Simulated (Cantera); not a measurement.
A freely propagating, adiabatic, planar premixed flame of C2H6 : O2 : N2 = 0.78 : 3.72 : 14 (molar parts), equivalence ratio 0.73, unburnt at 398 K and 1.01 bar; mixture-averaged transport, grid criteria slope 0.08 and curve 0.16, no radiation.

Cantera simulation using GRI-Mech 3.0 (53 species, 325 reactions); the numbers are that mechanism's predictions, not measurements. Burning velocities carry a grid error of a few per cent, more on coarse grids.

x: mole fraction of selected species; z is measured from the peak of heat release.

```csv
z (mm),T (K),u (m/s),x C2H6,x O2,x H2O2,x CO2,x H2,x C2H4
-1.30,398,0.448,0.0421,0.201,1.27e-7,6.00e-7,___,2.90e-7
-0.864,400,0.451,0.0421,0.201,1.10e-6,7.24e-6,___,3.38e-6
-0.648,409,0.461,0.0420,0.200,5.56e-6,5.09e-5,___,2.30e-5
-0.432,470,0.532,0.0409,0.195,3.63e-5,0.000561,___,0.000242
-0.216,817,0.940,0.0301,0.164,0.000146,0.00601,___,0.00233
-0.108,1180,1.38,0.0144,0.129,0.000116,0.0149,0.00811,0.00397
0,1538,1.81,0.00118,0.0906,5.36e-6,0.0296,0.00782,0.00187
0.108,1680,1.98,3.43e-6,0.0702,5.94e-7,0.0452,___,7.42e-5
0.216,1736,2.03,<1e-8,0.0631,5.04e-7,0.0563,___,9.57e-7
0.432,1807,2.10,<1e-8,0.0579,3.74e-7,0.0672,___,<1e-8
0.864,1885,2.18,<1e-8,0.0548,2.42e-7,0.0740,___,<1e-8
1.73,1948,2.25,<1e-8,0.0530,1.47e-7,0.0777,___,<1e-8
3.45,1987,2.29,<1e-8,0.0521,8.95e-8,0.0802,___,<1e-8
```

Question: Complete the blanks.

Answer: 
- -1.30, x H2: 0.000519
- -0.864, x H2: 0.00129
- -0.648, x H2: 0.00224
- -0.432, x H2: 0.00403
- -0.216, x H2: 0.00677
- 0.108, x H2: 0.00510
- 0.216, x H2: 0.00386
- 0.432, x H2: 0.00330
- 0.864, x H2: 0.00243
- 1.73, x H2: 0.00135
- 3.45, x H2: 0.000610
